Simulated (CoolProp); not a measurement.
The fluid at 433.38 K and 0.38 MPa is throttled through a valve to 0.16 MPa with no heat exchange. The same conditions are run with several fluids, on thermodynamics alone (safety and materials aside).

The numbers come from the reference Helmholtz-energy equation of state of each fluid (R124: de Vries 1995; R1123: Akasaka 2020; methanol: de Reuck 1993; R1336mzz(Z): McLinden 2020; nitrous oxide: Lemmon 2006) in CoolProp.

| fluid | temperature change (K) | final density (kg/m³) |
|---|---|---|
| R124 | -1.6 | ? |
| R1123 | ? | ? |
| methanol | ? | 1.46 |
| R1336mzz(Z) | ? | ? |
| nitrous oxide | ? | ? |

Problem. Fill in the missing entries.

Solution. 
- R124, final density (kg/m³): 6.15
- R1123, temperature change (K): -1.1
- R1123, final density (kg/m³): 3.67
- methanol, temperature change (K): -6.2
- R1336mzz(Z), temperature change (K): -2.4
- R1336mzz(Z), final density (kg/m³): 7.49
- nitrous oxide, temperature change (K): -1.0
- nitrous oxide, final density (kg/m³): 1.96
